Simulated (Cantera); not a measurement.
Input (Python, Cantera) and output of one run.

```python
import numpy as np
import cantera as ct

gas_names = """
    H2O VO2 H O2
""".split()
cond_names = """
    V2O3(s) V2O3(L) V(cr) V(L) V2O4(I) V2O4(II) V2O4(L) VO(s) VO(L)
""".split()


# ... load() reads the species with a 1 bar reference pressure and builds the phases ...
species = {s.name: s for s in load("nasa_gas.yaml", gas_names) + load("nasa_condensed.yaml", cond_names)}
# Each term lists the table entries of one substance; the one whose range holds T is used.
reactions = {
    '4 V2O3 = 2 V + 3 V2O4':
        [(-4, ['V2O3(s)', 'V2O3(L)']), (2, ['V(cr)', 'V(L)']), (3, ['V2O4(I)', 'V2O4(II)', 'V2O4(L)'])],
    'H2O(g) + VO = VO2(g) + 2 H(g)':
        [(-1, ['H2O']), (-1, ['VO(s)', 'VO(L)']), (1, ['VO2']), (2, ['H'])],
    '4 VO2(g) = 2 V2O3 + O2(g)':
        [(-4, ['VO2']), (2, ['V2O3(s)', 'V2O3(L)']), (1, ['O2'])],
}


def pick(names, T):
    return next(species[n] for n in names if species[n].thermo.min_temp <= T <= species[n].thermo.max_temp)


results = []
for label, terms in reactions.items():
    print(label)
    print("     T/K   dH/kJ  dS/(J/K)   dG/kJ   log10 K")
    for T in [300, 1175, 1325, 1475, 1625, 1775, 1925, 2075]:
        used = [(nu, pick(names, T)) for nu, names in terms]
        dH = sum(nu * s.thermo.h(T) for nu, s in used) / 1e6
        dS = sum(nu * s.thermo.s(T) for nu, s in used) / 1e3
        dG = dH - T * dS / 1e3
        logK = -dG * 1e6 / (ct.gas_constant * T * np.log(10))
        results.append((label, T, dH, dS, dG, logK, [s.name for _, s in used]))
        print(f"{T:8g} {dH:8.1f} {dS:8.1f} {dG:8.1f} {logK:8.2f}")
```

Result:

```
4 V2O3 = 2 V + 3 V2O4
     T/K   dH/kJ  dS/(J/K)   dG/kJ   log10 K
     300    593.5    -24.4    600.9  -104.62
    1175    611.5     39.8    564.7   -25.10
    1325    608.8     37.7    558.9   -22.03
    1475    605.3     35.2    553.4   -19.60
    1625    600.7     32.2    548.4   -17.63
    1775    595.1     28.9    543.8   -16.00
    1925    935.6    216.2    519.4   -14.09
    2075    942.2    219.5    486.7   -12.25
H2O(g) + VO = VO2(g) + 2 H(g)
     T/K   dH/kJ  dS/(J/K)   dG/kJ   log10 K
     300    877.0    266.8    796.9  -138.75
    1175    877.4    269.6    560.5   -24.92
    1325    875.7    268.3    520.2   -20.51
    1475    873.5    266.8    480.0   -17.00
    1625    870.8    265.0    440.2   -14.15
    1775    867.5    263.1    400.6   -11.79
    1925    863.7    261.0    361.2    -9.80
    2075    805.3    232.6    322.6    -8.12
4 VO2(g) = 2 V2O3 + O2(g)
     T/K   dH/kJ  dS/(J/K)   dG/kJ   log10 K
     300  -1506.9   -659.2  -1309.2   227.94
    1175  -1435.7   -551.6   -787.6    35.01
    1325  -1420.6   -539.5   -705.8    27.82
    1475  -1404.3   -527.9   -625.7    22.16
    1625  -1386.7   -516.5   -547.4    17.60
    1775  -1367.7   -505.3   -470.8    13.85
    1925  -1347.2   -494.2   -395.8    10.74
    2075  -1325.2   -483.3   -322.5     8.12
```

Cantera with NASA thermochemical tables; ideal gases at 1 bar, condensed phases pure. VO: taken at fixed stoichiometry. Condensed species are held in their standard states even where they would react or evaporate.
